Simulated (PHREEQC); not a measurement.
Part of a PHREEQC output (ion-association model, phreeqc.dat) (species under 1e-09 mol/kgw left out):

```
Initial solution 1.

-----------------------------Solution composition------------------------------

	Elements           Molality       Moles

	B                 1.700e-03   1.700e-03
	Cl                1.160e-02   1.160e-02
	Cu(2)             5.200e-03   5.200e-03
	F                 6.800e-03   6.800e-03
	Na                1.200e-03   1.200e-03

----------------------------Description of solution----------------------------

                                       pH  =   2.751      Charge balance
                                       pe  =   4.000
    Specific Conductance (µS/cm,  25°C)  = 2002
                        Density (g/cm³)  =   0.99787
                               Volume (L)  =   1.00310
                        Activity of water  =   1.000
                 Ionic strength (mol/kgw)  =   1.848e-02
                       Mass of water (kg)  =   1.000e+00
                 Total alkalinity (eq/kg)  =  -6.800e-03
                       Temperature (°C)  =  25.00
                  Electrical balance (eq)  =   8.973e-15
 Percent error, 100*(Cat-|An|)/(Cat+|An|)  =   0.00
                               Iterations  =   9
                                  Total H  = 1.110196e+02
                                  Total O  = 5.550893e+01

----------------------------Distribution of species----------------------------

                                               Log       Log       Log    mole V
   Species          Molality    Activity  Molality  Activity     Gamma  cm³/mol

   H+              1.987e-03   1.773e-03    -2.702    -2.751    -0.049      0.00
   H2O             5.551e+01   9.996e-01     1.744    -0.000     0.000     18.07
B             1.700e-03
   H3BO3           8.291e-04   8.326e-04    -3.081    -3.080     0.002     39.23
   BF4-            7.039e-04   6.156e-04    -3.153    -3.211    -0.058     (0)
   BF3OH-          1.067e-04   9.329e-05    -3.972    -4.030    -0.058     (0)
   BF2(OH)2-       6.006e-05   5.252e-05    -4.221    -4.280    -0.058     (0)
   BF(OH)3-        3.460e-07   3.026e-07    -6.461    -6.519    -0.058     (0)
Cl            1.160e-02
   Cl-             1.150e-02   1.004e-02    -1.939    -1.998    -0.059     18.17
   CuCl+           9.434e-05   8.239e-05    -4.025    -4.084    -0.059      0.73
   CuCl2           4.421e-07   4.440e-07    -6.354    -6.353     0.002     31.02
Cu(2)         5.200e-03
   Cu+2            5.047e-03   3.050e-03    -2.297    -2.516    -0.219    -26.31
   CuCl+           9.434e-05   8.239e-05    -4.025    -4.084    -0.059      0.73
   CuF+            5.794e-05   5.067e-05    -4.237    -4.295    -0.058     (0)
   CuCl2           4.421e-07   4.440e-07    -6.354    -6.353     0.002     31.02
   CuOH+           1.969e-08   1.719e-08    -7.706    -7.765    -0.059     (0)
F             6.800e-03
   HF              2.418e-03   2.428e-03    -2.617    -2.615     0.002     12.50
   F-              1.048e-03   9.130e-04    -2.980    -3.040    -0.060     -1.22
   BF4-            7.039e-04   6.156e-04    -3.153    -3.211    -0.058     (0)
   BF3OH-          1.067e-04   9.329e-05    -3.972    -4.030    -0.058     (0)
   BF2(OH)2-       6.006e-05   5.252e-05    -4.221    -4.280    -0.058     (0)
   CuF+            5.794e-05   5.067e-05    -4.237    -4.295    -0.058     (0)
   HF2-            9.726e-06   8.506e-06    -5.012    -5.070    -0.058     22.16
   NaF             5.501e-07   5.525e-07    -6.260    -6.258     0.002      7.26
   BF(OH)3-        3.460e-07   3.026e-07    -6.461    -6.519    -0.058     (0)
Na            1.200e-03
   Na+             1.199e-03   1.052e-03    -2.921    -2.978    -0.057     -1.33
   NaF             5.501e-07   5.525e-07    -6.260    -6.258     0.002      7.26

------------------------------Saturation indices-------------------------------

  Phase               SI** log IAP   log K(298 K,   1 atm)

  H2(g)           -13.55    -16.65   -3.10  H2
  H2O(g)           -1.50     -0.00    1.50  H2O
  Halite           -6.55     -4.98    1.57  NaCl
  O2(g)           -56.18    -59.08   -2.89  O2

**For a gas, SI = log10(fugacity). Fugacity = pressure * phi / 1 atm.
  For ideal gases, phi = 1.
```

Question: What share of the B does its main species hold, and what mean charge does dissolved B carry?

Answer: H3BO3 holds 49 % of the B; over all its species the charge per B is -0.51.

No solid was allowed to form. Real BF4- forms and hydrolyses slowly; the run takes it at equilibrium. Rows of some solids may be left out of the saturation table. The pe isn't typed and stays at its default of 4, so the indices of metals, sulfur and redox gases mean little. The printed conductance leaves out ions that have no diffusion coefficient in the database.
